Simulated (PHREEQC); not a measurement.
PHREEQC input (ion-association model, phreeqc.dat):

```
SOLUTION 1
  temp 65
  units mmol/kgw
  pH 7 charge
  Br 8.1
  Na 8.1
END
```

Output (species under 1e-08 mol/kgw left out):

```
Initial solution 1.

-----------------------------Solution composition------------------------------

	Elements           Molality       Moles

	Br                8.100e-03   8.100e-03
	Na                8.100e-03   8.100e-03

----------------------------Description of solution----------------------------

                                       pH  =   6.448      Charge balance
                                       pe  =   4.000
    Specific Conductance (µS/cm,  65°C)  = 1948
                        Density (g/cm³)  =   0.98117
                               Volume (L)  =   1.02004
                        Activity of water  =   1.000
                 Ionic strength (mol/kgw)  =   8.100e-03
                       Mass of water (kg)  =   1.000e+00
                 Total alkalinity (eq/kg)  =  -1.040e-17
                       Temperature (°C)  =  65.00
                  Electrical balance (eq)  =   7.715e-17
 Percent error, 100*(Cat-|An|)/(Cat+|An|)  =   0.00
                               Iterations  =   4
                                  Total H  = 1.110124e+02
                                  Total O  = 5.550622e+01

----------------------------Distribution of species----------------------------

                                               Log       Log       Log    mole V
   Species          Molality    Activity  Molality  Activity     Gamma  cm³/mol

   H+              3.904e-07   3.569e-07    -6.408    -6.448    -0.039      0.00
   OH-             3.904e-07   3.521e-07    -6.408    -6.453    -0.045     -3.99
   H2O             5.551e+01   9.997e-01     1.744    -0.000     0.000     18.37
Br            8.100e-03
   Br-             8.100e-03   7.294e-03    -2.092    -2.137    -0.046     25.09
Na            8.100e-03
   Na+             8.100e-03   7.327e-03    -2.092    -2.135    -0.044     -0.09

------------------------------Saturation indices-------------------------------

  Phase               SI** log IAP   log K(338 K,   1 atm)

  H2(g)           -21.06    -24.20   -3.14  H2
  H2O(g)           -0.61     -0.00    0.61  H2O
  O2(g)           -29.53    -32.60   -3.08  O2

**For a gas, SI = log10(fugacity). Fugacity = pressure * phi / 1 atm.
  For ideal gases, phi = 1.
```

Precipitation was switched off in this run. Complexes and solids missing from the database can't appear. At this temperature some constants are extrapolated from 25 °C, and those without enthalpy data are left unchanged. Rows of some solids may be left out of the saturation table. The pe isn't typed and stays at its default of 4, so the indices of metals, sulfur and redox gases mean little. Solids whose constants lack an enthalpy keep their 25 °C log K in the table.
